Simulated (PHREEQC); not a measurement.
Synthetic water in mg/kgw, 50 °C, pH 3.36, pe 8.7: Na 80.7; K 1.81; Ca 80.8; Mg 102; Cl 71; S(6) as SO4 749; Sr 43; Cu(2) 0.287; Al 0.847; Mn(2) 2.25; N(5) as NO3 2.04.

Valence states are taken as typed.

All values are PHREEQC results (ion-association model, wateq4f.dat), not measurements.

**Question.** The ionic strength comes out as 0.0220 mol/kgw. What activity coefficients do Ca+2, Cl-, H+, SO4-2, Cu+2 get?

**Answer.** Ca+2 0.56, Cl- 0.86, H+ 0.88, SO4-2 0.56, Cu+2 0.57.

No solid was allowed to form. Saturation is exceeded, for instance for Celestite; the values hold only as long as no solid forms. Complexes and solids missing from the database can't appear. Constants without temperature data keep their 25 °C values here.
